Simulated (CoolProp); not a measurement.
The fluid at 415 K and 0.581 MPa is throttled through a valve to 0.0169 MPa with no heat exchange. The same conditions are run with several fluids, on thermodynamics alone (safety and materials aside).

Computed with CoolProp (reference Helmholtz-energy equation of state of each fluid (CF3OCH3 (HFE-143m): Akasaka 2012; dimethyl ether: Wu 2011; the fluoroketone C6F12O (FK-5-1-12): McLinden 2015; chloromethane (R40): Thol 2014; R152A: Outcalt 1996)).

| fluid | temperature change (K) | final density (kg/m³) |
|---|---|---|
| CF3OCH3 (HFE-143m) | -4.8 | 0.496 |
| dimethyl ether | ? | 0.228 |
| the fluoroketone C6F12O (FK-5-1-12) | -6.4 | 1.58 |
| chloromethane (R40) | -7.4 | ? |
| R152A | -5.4 | ? |

Task: Some entries are withheld; supply them.

Result: 
- dimethyl ether, temperature change (K): -4.6
- chloromethane (R40), final density (kg/m³): 0.252
- R152A, final density (kg/m³): 0.328
